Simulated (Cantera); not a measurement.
A Cantera script and what it prints.

```python
import numpy as np
import cantera as ct

gas_names = [...]  # 87 gases of nasa_gas.yaml made of C, H, Si
cond_names = """
    C(gr) C6H6(L) C7H8(L) C8H18(L),n-octa Si(cr) Si(L) SiC(b)
""".split()


# ... load() reads the species with a 1 bar reference pressure and builds the phases ...
atoms = {
    'CH3SiH3': {'C': 1, 'H': 6, 'Si': 1},
    'C2H2': {'C': 2, 'H': 2},
    'H2': {'H': 2},
}
top_T = {'C(gr)': 4500, 'SiC(b)': 3050}  # K; cautious upper limits of use, not melting points


# ... equilibrate(T, P, feed) seeds the gas with the atoms and calls Mixture.equilibrate('TP', solver="vcs", rtol=1e-11, max_steps=5000) ...
results = []
P = 130  # Pa
for T in [950, 1000, 1050, 1100, 1150, 1200, 1250, 1300, 1350]:
    for m in [0.0069, 0.012, 0.019, 0.032, 0.055, 0.091, 0.15, 0.26, 0.43, 0.72]:
        feed = {'CH3SiH3': 1, 'C2H2': m, 'H2': 730}  # mol
        mix = equilibrate(T, P, feed)
        results.append((T, P, feed, dict(zip(mix.species_names, mix.species_moles))))

for T, P, feed, n in results:
    print(f"{T:7g} {feed['C2H2']:10.4g}  " + (" + ".join(c for c in cond_names if n.get(c, 0) > 1e-12) or "gas only"))
```

It prints:

```
    950     0.0069  SiC(b)
    950      0.012  SiC(b)
    950      0.019  SiC(b)
    950      0.032  SiC(b)
    950      0.055  SiC(b)
    950      0.091  C(gr) + SiC(b)
    950       0.15  C(gr) + SiC(b)
    950       0.26  C(gr) + SiC(b)
    950       0.43  C(gr) + SiC(b)
    950       0.72  C(gr) + SiC(b)
   1000     0.0069  SiC(b)
   1000      0.012  SiC(b)
   1000      0.019  SiC(b)
   1000      0.032  SiC(b)
   1000      0.055  C(gr) + SiC(b)
   1000      0.091  C(gr) + SiC(b)
   1000       0.15  C(gr) + SiC(b)
   1000       0.26  C(gr) + SiC(b)
   1000       0.43  C(gr) + SiC(b)
   1000       0.72  C(gr) + SiC(b)
   1050     0.0069  SiC(b)
   1050      0.012  SiC(b)
   1050      0.019  SiC(b)
   1050      0.032  C(gr) + SiC(b)
   1050      0.055  C(gr) + SiC(b)
   1050      0.091  C(gr) + SiC(b)
   1050       0.15  C(gr) + SiC(b)
   1050       0.26  C(gr) + SiC(b)
   1050       0.43  C(gr) + SiC(b)
   1050       0.72  C(gr) + SiC(b)
   1100     0.0069  SiC(b)
   1100      0.012  SiC(b)
   1100      0.019  C(gr) + SiC(b)
   1100      0.032  C(gr) + SiC(b)
   1100      0.055  C(gr) + SiC(b)
   1100      0.091  C(gr) + SiC(b)
   1100       0.15  C(gr) + SiC(b)
   1100       0.26  C(gr) + SiC(b)
   1100       0.43  C(gr) + SiC(b)
   1100       0.72  C(gr) + SiC(b)
   1150     0.0069  SiC(b)
   1150      0.012  C(gr) + SiC(b)
   1150      0.019  C(gr) + SiC(b)
   1150      0.032  C(gr) + SiC(b)
   1150      0.055  C(gr) + SiC(b)
   1150      0.091  C(gr) + SiC(b)
   1150       0.15  C(gr) + SiC(b)
   1150       0.26  C(gr) + SiC(b)
   1150       0.43  C(gr) + SiC(b)
   1150       0.72  C(gr) + SiC(b)
   1200     0.0069  SiC(b)
   1200      0.012  C(gr) + SiC(b)
   1200      0.019  C(gr) + SiC(b)
   1200      0.032  C(gr) + SiC(b)
   1200      0.055  C(gr) + SiC(b)
   1200      0.091  C(gr) + SiC(b)
   1200       0.15  C(gr) + SiC(b)
   1200       0.26  C(gr) + SiC(b)
   1200       0.43  C(gr) + SiC(b)
   1200       0.72  C(gr) + SiC(b)
   1250     0.0069  C(gr) + SiC(b)
   1250      0.012  C(gr) + SiC(b)
   1250      0.019  C(gr) + SiC(b)
   1250      0.032  C(gr) + SiC(b)
   1250      0.055  C(gr) + SiC(b)
   1250      0.091  C(gr) + SiC(b)
   1250       0.15  C(gr) + SiC(b)
   1250       0.26  C(gr) + SiC(b)
   1250       0.43  C(gr) + SiC(b)
   1250       0.72  C(gr) + SiC(b)
   1300     0.0069  C(gr) + SiC(b)
   1300      0.012  C(gr) + SiC(b)
   1300      0.019  C(gr) + SiC(b)
   1300      0.032  C(gr) + SiC(b)
   1300      0.055  C(gr) + SiC(b)
   1300      0.091  C(gr) + SiC(b)
   1300       0.15  C(gr) + SiC(b)
   1300       0.26  C(gr) + SiC(b)
   1300       0.43  C(gr) + SiC(b)
   1300       0.72  C(gr) + SiC(b)
   1350     0.0069  C(gr) + SiC(b)
   1350      0.012  C(gr) + SiC(b)
   1350      0.019  C(gr) + SiC(b)
   1350      0.032  C(gr) + SiC(b)
   1350      0.055  C(gr) + SiC(b)
   1350      0.091  C(gr) + SiC(b)
   1350       0.15  C(gr) + SiC(b)
   1350       0.26  C(gr) + SiC(b)
   1350       0.43  C(gr) + SiC(b)
   1350       0.72  C(gr) + SiC(b)
```

Method: chemical equilibrium by Gibbs-energy minimisation in Cantera with the NASA 1993 tables (ideal gas, pure condensed phases). The feed counts by its element totals alone.
